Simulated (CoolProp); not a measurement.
The fluid at 298.15 K and 0.0194 MPa expands adiabatically to 0.00237 MPa with isentropic efficiency 0.9. The same conditions are run with several fluids, on thermodynamics alone (safety and materials aside).

The numbers come from the reference Helmholtz-energy equation of state of each fluid (acetone: Lemmon 2006; R407C: Lemmon 2003; c-C4F8 (RC318): Platzer 1990; fluoroethane (R161): Wu 2012) in CoolProp. The equations of Platzer and Polt are older, rougher fits. Blends and air are pseudo-pure fits.

```csv
fluid,work (kJ/kg),final temperature (K),final phase,final density (kg/m³)
acetone,71.4,249.9,"two-phase, vapour fraction 0.974",0.0684
R407C,47.8,235.5,gas,0.104
c-C4F8 (RC318),22.1,268.7,gas,0.212
fluoroethane (R161),83.5,224.1,gas,0.0612
```
